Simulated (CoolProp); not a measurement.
The fluid at 228.91 K and 0.413 MPa (liquid) is heated at constant pressure to 312.6 K. The same conditions are run with several fluids, on thermodynamics alone (safety and materials aside).

Model: reference Helmholtz-energy equation of state of each fluid (acetone: Lemmon 2006; R407C: Lemmon 2003; isopentane: Lemmon 2006; n-butane: Bücker 2006; isobutene: Lemmon 2005), in CoolProp. Blends and air are pseudo-pure fits.

```csv
fluid,heat (kJ/kg),final phase,final density (kg/m³)
acetone,175,liquid,769
R407C,307,gas,14.5
isopentane,179,liquid,600
n-butane,193,liquid,556
isobutene,533,gas,9.95
```
